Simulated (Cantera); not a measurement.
A closed system holds: 1 mol Si(CH3)4, 3.6 mol H2.

Method: chemical equilibrium by Gibbs-energy minimisation in Cantera with the NASA 1993 tables (ideal gas, pure condensed phases). Candidate condensed phases: C, C6H6, C7H8, C8H18, Si, SiC; 87 gas species. Equilibrium is a limit: real reactors are often held back by kinetics, nucleation or transport.

Stable condensed phases, one row left out:

```
T in °C \ P in Pa
            100    200    400    790   1600   3200   6300  13000  25000  50000 100000
   2050       A      A      B      B      B      B      B      B      B      B      B
   2025       A      B      B      B      B      B      B      B      B      B      B
   2000       A      B      B      B      B      B      B      B      B      B      B
   1975       A      B      B      B      B      B      B      B      B      B      B
   1925       B      B      B      B      B      B      B      B      B      B      B
   1900       B      B      B      B      B      B      B      B      B      B      B
   1875       B      B      B      B      B      B      B      B      B      B      B
   1850       B      B      B      B      B      B      B      B      B      B      B
   1825       B      B      B      B      B      B      B      B      B      B      B
   1800       B      B      B      B      B      B      B      B      B      B      B
   1775       B      B      B      B      B      B      B      B      B      B      B
   1750       B      B      B      B      B      B      B      B      B      B      B
```

A: C; B: C + SiC.

### Question
Give the row for 1950 °C.

### Answer
100: C + SiC; 200: C + SiC; 400: C + SiC; 790: C + SiC; 1600: C + SiC; 3200: C + SiC; 6300: C + SiC; 13000: C + SiC; 25000: C + SiC; 50000: C + SiC; 100000: C + SiC.
